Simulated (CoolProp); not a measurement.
The fluid at 298.15 K and 2.4 MPa is throttled through a valve to 1.3 MPa with no heat exchange. The same conditions are run with several fluids, on thermodynamics alone (safety and materials aside).

Computed with CoolProp (reference Helmholtz-energy equation of state of each fluid (oxygen: Schmidt 1985; fluorine: de Reuck 1990; CHF3 (R23): Penoncello 2003; CF4 (R14): Platzer 1990; C2F6 (R116): Lemmon 2006)). The equations of Platzer and Polt are older, rougher fits.

Rank oxygen, fluorine, CHF3 (R23), CF4 (R14), C2F6 (R116) by temperature change (K), highest first.

fluorine (-2.1), oxygen (-2.9), CF4 (R14) (-6.2), C2F6 (R116) (-13.6), CHF3 (R23) (-15.8)

```csv
fluid,final density (kg/m³)
oxygen,17.1
fluorine,20.2
CHF3 (R23),44.6
CF4 (R14),49.7
C2F6 (R116),92.8
```
